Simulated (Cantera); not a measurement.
Feed: 1 mol Ti(NMe₂)₄, 0.19 mol H₂O, equilibrated at 13.3 mbar.

Equilibrium computed with Cantera from the NASA thermochemical tables; the gas is ideal and each condensed phase is pure. Candidate condensed phases: C, C₆H₆, C₇H₈, C₈H₁₈, H₂O, Ti, TiC, TiN, TiO, TiO₂, Ti₂O₃, Ti₃O₅, Ti₄O₇; 139 gas species. The feed counts by its element totals alone. TiN, TiC: taken at fixed stoichiometry. Condensed phases not in the tables: solid solutions among these carbides, nitrides and lower oxides. Kinetics and transport are ignored.

x: gas mole fraction; n: condensed amount in mol.

```json
[
 {"T (°C)": "800", "x H₂": "0.878", "x N₂": "0.108", "x H": "1.14e-7", "x CO": "0.0137", "x HCN": "4.75e-6", "x C₂H₂ (acetylene)": "6.30e-9", "n C(graphite)": "7.80", "n TiN(s)": "1.00", "n TiC(s)": "0"},
 {"T (°C)": "900", "x H₂": "0.878", "x N₂": "0.108", "x H": "9.57e-7", "x CO": "0.0137", "x HCN": "1.69e-5", "x C₂H₂ (acetylene)": "5.38e-8", "n C(graphite)": "7.81", "n TiN(s)": "1.00", "n TiC(s)": "0"},
 {"T (°C)": "1000", "x H₂": "0.878", "x N₂": "0.108", "x H": "5.79e-6", "x CO": "0.0137", "x HCN": "4.92e-5", "x C₂H₂ (acetylene)": "3.26e-7", "n C(graphite)": "7.81", "n TiN(s)": "1.00", "n TiC(s)": "0"},
 {"T (°C)": "1100", "x H₂": "0.878", "x N₂": "0.108", "x H": "(withheld)", "x CO": "0.0137", "x HCN": "(withheld)", "x C₂H₂ (acetylene)": "(withheld)", "n C(graphite)": "7.81", "n TiN(s)": "1.00", "n TiC(s)": "0"},
 {"T (°C)": "1200", "x H₂": "0.847", "x N₂": "0.139", "x H": "0.000101", "x CO": "0.0132", "x HCN": "0.000299", "x C₂H₂ (acetylene)": "5.51e-6", "n C(graphite)": "6.81", "n TiN(s)": "0", "n TiC(s)": "1.00"},
 {"T (°C)": "1300", "x H₂": "0.847", "x N₂": "0.139", "x H": "0.000324", "x CO": "0.0132", "x HCN": "0.000592", "x C₂H₂ (acetylene)": "1.75e-5", "n C(graphite)": "6.80", "n TiN(s)": "0", "n TiC(s)": "1.00"},
 {"T (°C)": "1400", "x H₂": "0.846", "x N₂": "0.138", "x H": "0.000907", "x CO": "0.0132", "x HCN": "0.00108", "x C₂H₂ (acetylene)": "4.82e-5", "n C(graphite)": "6.79", "n TiN(s)": "0", "n TiC(s)": "1.00"},
 {"T (°C)": "1500", "x H₂": "0.845", "x N₂": "0.138", "x H": "0.00226", "x CO": "0.0132", "x HCN": "0.00183", "x C₂H₂ (acetylene)": "0.000118", "n C(graphite)": "6.78", "n TiN(s)": "0", "n TiC(s)": "1.00"},
 {"T (°C)": "1600", "x H₂": "0.841", "x N₂": "0.137", "x H": "0.00513", "x CO": "0.0132", "x HCN": "0.00294", "x C₂H₂ (acetylene)": "0.000262", "n C(graphite)": "6.76", "n TiN(s)": "0", "n TiC(s)": "1.00"},
 {"T (°C)": "1700", "x H₂": "0.835", "x N₂": "0.136", "x H": "(withheld)", "x CO": "0.0131", "x HCN": "(withheld)", "x C₂H₂ (acetylene)": "(withheld)", "n C(graphite)": "6.73", "n TiN(s)": "0", "n TiC(s)": "1.00"},
 {"T (°C)": "1800", "x H₂": "0.824", "x N₂": "0.134", "x H": "0.0207", "x CO": "0.0131", "x HCN": "0.00647", "x C₂H₂ (acetylene)": "0.00101", "n C(graphite)": "6.68", "n TiN(s)": "0", "n TiC(s)": "1.000"},
 {"T (°C)": "1900", "x H₂": "0.806", "x N₂": "0.132", "x H": "0.0375", "x CO": "0.0130", "x HCN": "0.00898", "x C₂H₂ (acetylene)": "0.00178", "n C(graphite)": "6.62", "n TiN(s)": "0", "n TiC(s)": "1.000"}
]
```

Question: Fill in the missing entries.

Answer: 
- 1700, x H: 0.0107
- 1700, x HCN: 0.00446
- 1700, x C₂H₂ (acetylene): 0.000535
- 1100, x H: 2.70e-5
- 1100, x HCN: 0.000122
- 1100, x C₂H₂ (acetylene): 1.52e-6
